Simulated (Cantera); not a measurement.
Input (Python, Cantera):

```python
import numpy as np
import cantera as ct

gas = ct.Solution("gri30.yaml")
gas.TPX = 498, 830000, {'C2H6': 1, 'O2': 2.33, 'N2': 8.77}
flame = ct.FreeFlame(gas, width=0.0091)
flame.set_refine_criteria(ratio=3, slope=0.08, curve=0.16)
flame.transport_model = "mixture-averaged"
flame.solve(loglevel=0, auto=True)
z, T = flame.grid, flame.T
thick = (T[-1] - T[0]) / np.gradient(T, z).max()
show = ['C2H6', 'O2', 'O', 'CO', 'CH4', 'NO']
print(f"laminar burning velocity  {flame.velocity[0] * 100:.3f} cm/s")
print(f"burnt temperature         {T[-1]:.1f} K")
print(f"thermal thickness         {thick * 1e3:.4f} mm")
print(f"grid points               {len(z)}")
z0 = z[flame.heat_release_rate.argmax()]
print(f"{'z/mm':>9s}{'T/K':>9s}{'u/(m/s)':>9s}" + "".join(f"{s:>11s}" for s in show))
rows = []
for k in (-3, -2, -1.5, -1, -0.5, -0.25, 0, 0.25, 0.5, 1, 2, 4, 8):
    zz = z0 + k * thick
    rows.append([k * thick, np.interp(zz, z, T), np.interp(zz, z, flame.velocity),
                 *(np.interp(zz, z, flame.X[gas.species_index(s)]) for s in show)])
    print(f"{rows[-1][0] * 1e3:9.3f}{rows[-1][1]:9.1f}{rows[-1][2]:9.3f}" + "".join(f"{x:11.3e}" for x in rows[-1][3:]))
```

It prints:

```
laminar burning velocity  28.781 cm/s
burnt temperature         2096.4 K
thermal thickness         0.1008 mm
grid points               150
     z/mm      T/K  u/(m/s)       C2H6         O2          O         CO        CH4         NO
   -0.303    498.6    0.289  8.235e-02  1.918e-01  2.631e-19  2.077e-05  4.465e-06  2.733e-11
   -0.202    503.7    0.294  8.183e-02  1.902e-01  4.434e-17  2.175e-04  4.098e-05  3.025e-10
   -0.151    522.5    0.307  8.094e-02  1.873e-01  1.546e-15  9.790e-04  1.665e-04  1.567e-09
   -0.101    627.5    0.375  7.666e-02  1.752e-01  3.560e-13  5.777e-03  8.485e-04  1.605e-08
   -0.050   1035.2    0.641  5.282e-02  1.281e-01  1.828e-08  2.860e-02  3.641e-03  3.231e-07
   -0.025   1404.8    0.894  2.302e-02  8.196e-02  5.088e-06  5.386e-02  6.399e-03  1.363e-06
    0.000   1760.0    1.146  2.159e-03  3.700e-02  4.214e-05  8.179e-02  7.382e-03  2.862e-06
    0.025   1954.3    1.281  7.978e-05  1.437e-02  3.535e-05  9.355e-02  4.803e-03  4.867e-06
    0.050   2036.5    1.335  1.786e-05  6.016e-03  1.691e-05  9.586e-02  3.289e-03  6.663e-06
    0.101   2088.7    1.369  4.248e-06  1.500e-03  3.654e-06  9.558e-02  2.344e-03  8.485e-06
    0.202   2106.3    1.380  1.101e-06  2.247e-04  5.948e-07  9.457e-02  1.864e-03  9.638e-06
    0.403   2107.9    1.382  4.523e-07  1.287e-05  2.386e-07  9.455e-02  1.444e-03  1.085e-05
    0.807   2105.0    1.383  2.068e-07  3.708e-07  2.114e-07  9.636e-02  1.016e-03  1.327e-05
```

Model: GRI-Mech 3.0 (53 species, 325 reactions), integrated in Cantera. Burning velocities carry a grid error of a few per cent, more on coarse grids.
